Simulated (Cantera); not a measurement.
Input (Python, Cantera) and output of one run.

```python
import numpy as np
import cantera as ct

gas_names = """
    F FO FO2 F2 F2O FS2F,fluorodisu H HF HOF HO2 HSO3F H2 H2F2 H2O H2O2 H2S H2SO4 H3F3 H4F4 H5F5 H6F6
    H7F7 O OH O2 O3 S SF SF2 SF3 SF4 SF5 SF6 SH SO SOF2 SO2 SO2F2 SO3 S2 S2F2,thiothiony S2O S8
""".split()
cond_names = """
    H2O(s) H2O(L) H2SO4(L) S(cr1) S(cr2) S(L)
""".split()


# ... load() reads the species with a 1 bar reference pressure and builds the phases ...
atoms = {
    'SF6': {'S': 1, 'F': 6},
    'O2': {'O': 2},
    'H2': {'H': 2},
}
top_T = {}  # K; cautious upper limits of use, not melting points


# ... equilibrate(T, P, feed) seeds the gas with the atoms and calls Mixture.equilibrate('TP', solver="vcs", rtol=1e-11, max_steps=5000) ...
results = []
feed = {'SF6': 1, 'O2': 0.21, 'H2': 5.9}  # mol
P = 1000  # Pa
for T in [2048, 2123, 2198, 2273, 2348, 2423, 2498, 2573, 2648, 2723, 2798, 2873, 2948, 3023]:
    mix = equilibrate(T, P, feed)
    results.append((T, P, feed, dict(zip(mix.species_names, mix.species_moles))))
    x = sorted(zip(gas.X, gas.species_names), reverse=True)
    print(f"T = {T:g} K  P = {P:g} Pa  gas = {mix.phase_moles(0):.4g} mol")
    print("   x: " + "  ".join(f"{s} {v:.3e}" for v, s in x if v > 1e-06))
    print("   condensed (mol): " + ("  ".join(f"{mix.phase(i).name} {mix.phase_moles(i):.4g}"
          for i in range(1, mix.n_phases) if mix.phase_moles(i) > 1e-12) or "none"))
```

Output:

```
T = 2048 K  P = 1000 Pa  gas = 9.521 mol
   x: HF 6.302e-01  H2 2.578e-01  S2 3.895e-02  H2O 3.444e-02  H 1.137e-02  S 8.533e-03  SH 7.948e-03  SO 6.373e-03  H2S 2.644e-03  SO2 1.541e-03  OH 1.654e-04  S2O 4.975e-05  F 1.382e-05  O 5.268e-06  SF 1.301e-06
   condensed (mol): none
T = 2123 K  P = 1000 Pa  gas = 9.588 mol
   x: HF 6.257e-01  H2 2.552e-01  S2 3.526e-02  H2O 3.167e-02  H 1.812e-02  S 1.276e-02  SH 8.768e-03  SO 8.390e-03  H2S 2.064e-03  SO2 1.700e-03  OH 2.782e-04  S2O 4.803e-05  F 2.926e-05  O 1.401e-05  SF 1.977e-06
   condensed (mol): none
T = 2198 K  P = 1000 Pa  gas = 9.678 mol
   x: HF 6.199e-01  H2 2.505e-01  S2 3.088e-02  H2O 2.876e-02  H 2.787e-02  S 1.820e-02  SO 1.053e-02  SH 9.374e-03  SO2 1.792e-03  H2S 1.592e-03  OH 4.452e-04  F 5.896e-05  S2O 4.423e-05  O 3.454e-05  SF 2.868e-06  O2 1.673e-06
   condensed (mol): none
T = 2273 K  P = 1000 Pa  gas = 9.794 mol
   x: HF 6.125e-01  H2 2.433e-01  H 4.143e-02  S2 2.598e-02  H2O 2.582e-02  S 2.475e-02  SO 1.263e-02  SH 9.677e-03  SO2 1.816e-03  H2S 1.204e-03  OH 6.826e-04  F 1.138e-04  O 7.980e-05  S2O 3.877e-05  SF 3.974e-06  O2 3.547e-06
   condensed (mol): none
T = 2348 K  P = 1000 Pa  gas = 9.94 mol
   x: HF 6.034e-01  H2 2.329e-01  H 5.960e-02  S 3.205e-02  H2O 2.294e-02  S2 2.084e-02  SO 1.452e-02  SH 9.605e-03  SO2 1.782e-03  OH 1.009e-03  H2S 8.865e-04  F 2.117e-04  O 1.746e-04  S2O 3.228e-05  O2 7.150e-06  SF 5.259e-06
   condensed (mol): none
T = 2423 K  P = 1000 Pa  gas = 10.12 mol
   x: HF 5.925e-01  H2 2.192e-01  H 8.301e-02  S 3.952e-02  H2O 2.018e-02  SO 1.606e-02  S2 1.586e-02  SH 9.130e-03  SO2 1.703e-03  OH 1.445e-03  H2S 6.304e-04  F 3.813e-04  O 3.650e-04  S2O 2.549e-05  O2 1.388e-05  SF 6.655e-06
   condensed (mol): none
T = 2498 K  P = 1000 Pa  gas = 10.33 mol
   x: HF 5.799e-01  H2 2.019e-01  H 1.120e-01  S 4.644e-02  H2O 1.753e-02  SO 1.712e-02  S2 1.142e-02  SH 8.295e-03  OH 2.010e-03  SO2 1.590e-03  O 7.338e-04  F 6.686e-04  H2S 4.307e-04  O2 2.615e-05  S2O 1.910e-05  SF 8.078e-06
   condensed (mol): none
T = 2573 K  P = 1000 Pa  gas = 10.59 mol
   x: HF 5.656e-01  H2 1.812e-01  H 1.462e-01  S 5.223e-02  SO 1.761e-02  H2O 1.493e-02  S2 7.826e-03  SH 7.210e-03  OH 2.708e-03  SO2 1.448e-03  O 1.420e-03  F 1.147e-03  H2S 2.820e-04  O2 4.775e-05  S2O 1.362e-05  SF 9.466e-06
   condensed (mol): none
T = 2648 K  P = 1000 Pa  gas = 10.87 mol
   x: HF 5.499e-01  H 1.849e-01  H2 1.580e-01  S 5.667e-02  SO 1.746e-02  H2O 1.231e-02  SH 6.026e-03  S2 5.166e-03  OH 3.503e-03  O 2.633e-03  F 1.934e-03  SO2 1.272e-03  H2S 1.773e-04  O2 8.323e-05  SF 1.082e-05  S2O 9.277e-06
   condensed (mol): none
T = 2723 K  P = 1000 Pa  gas = 11.19 mol
   x: HF 5.327e-01  H 2.261e-01  H2 1.333e-01  S 5.997e-02  SO 1.659e-02  H2O 9.642e-03  SH 4.882e-03  O 4.615e-03  OH 4.282e-03  S2 3.348e-03  F 3.219e-03  SO2 1.055e-03  O2 1.347e-04  H2S 1.075e-04  SF 1.220e-05  S2O 6.056e-06
   condensed (mol): none
T = 2798 K  P = 1000 Pa  gas = 11.54 mol
   x: HF 5.144e-01  H 2.677e-01  H2 1.086e-01  S 6.254e-02  SO 1.498e-02  O 7.526e-03  H2O 7.016e-03  F 5.304e-03  OH 4.855e-03  SH 3.867e-03  S2 2.170e-03  SO2 8.023e-04  O2 1.951e-04  H2S 6.335e-05  SF 1.375e-05  S2O 3.787e-06
   condensed (mol): none
T = 2873 K  P = 1000 Pa  gas = 11.91 mol
   x: HF 4.950e-01  H 3.072e-01  H2 8.544e-02  S 6.475e-02  SO 1.273e-02  O 1.125e-02  F 8.664e-03  OH 5.028e-03  H2O 4.666e-03  SH 3.015e-03  S2 1.423e-03  SO2 5.447e-04  O2 2.453e-04  H2S 3.650e-05  SF 1.559e-05  S2O 2.258e-06
   condensed (mol): none
T = 2948 K  P = 1000 Pa  gas = 12.29 mol
   x: HF 4.743e-01  H 3.428e-01  S 6.670e-02  H2 6.525e-02  O 1.534e-02  F 1.402e-02  SO 1.011e-02  OH 4.734e-03  H2O 2.826e-03  SH 2.323e-03  S2 9.475e-04  SO2 3.253e-04  O2 2.638e-04  H2S 2.066e-05  SF 1.776e-05  S2O 1.277e-06
   condensed (mol): none
T = 3023 K  P = 1000 Pa  gas = 12.66 mol
   x: HF 4.515e-01  H 3.739e-01  S 6.822e-02  H2 4.875e-02  F 2.235e-02  O 1.916e-02  SO 7.513e-03  OH 4.088e-03  SH 1.771e-03  H2O 1.576e-03  S2 6.364e-04  O2 2.449e-04  SO2 1.717e-04  SF 2.017e-05  H2S 1.154e-05
   condensed (mol): none
```

Method: chemical equilibrium by Gibbs-energy minimisation in Cantera with the NASA 1993 tables (ideal gas, pure condensed phases).
